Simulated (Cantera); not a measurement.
An adiabatic, constant-pressure homogeneous reactor starts with C₂H₄ : O₂ : N₂ = 1 : 3.3 : 17.5 (molar parts), equivalence ratio 0.91, at 1750 K and 1.09 atm. Integrator tolerance rtol = 1e-08.

Detailed kinetics in Cantera: GRI-Mech 3.0 (53 species, 325 reactions). GRI-Mech 3.0 was tuned for natural gas; its chemistry of ethylene as a main component is partial and can be far from experiment.

| quantity | before | after |
|---|---|---|
| time of steepest temperature rise | 16.9 µs | 21.9 µs |
| temperature at 10.0 s | 2757 K | 2582 K |
| equilibrium temperature | 2757 K | 2582 K |
| x(C₂H₄) at 10.0 s | <1e-12 (gas-phase equilibrium <1e-12) | <1e-12 (gas-phase equilibrium <1e-12) |
| x(O₂) at 10.0 s | 0.0249 (gas-phase equilibrium 0.0249) | 0.000253 (gas-phase equilibrium 0.000253) |
| x(OH) at 10.0 s | 0.0144 (gas-phase equilibrium 0.0144) | 0.00257 (gas-phase equilibrium 0.00257) |
| x(NO₂) at 10.0 s | 2.98e-6 (gas-phase equilibrium 2.98e-6) | 2.78e-8 (gas-phase equilibrium 2.78e-8) |
| x(H₂) at 10.0 s | 0.00788 (gas-phase equilibrium 0.00788) | 0.0304 (gas-phase equilibrium 0.0304) |

**Question.** Name the change that produced these shifts.
A) O2 3.3 to 1.9 parts
B) C2H4 1 to 1.6 parts
C) N2 17.5 to 12 parts
D) pressure from 1.09 atm to 1.18 atm

**Answer.** A, O2 3.3 to 1.9 parts
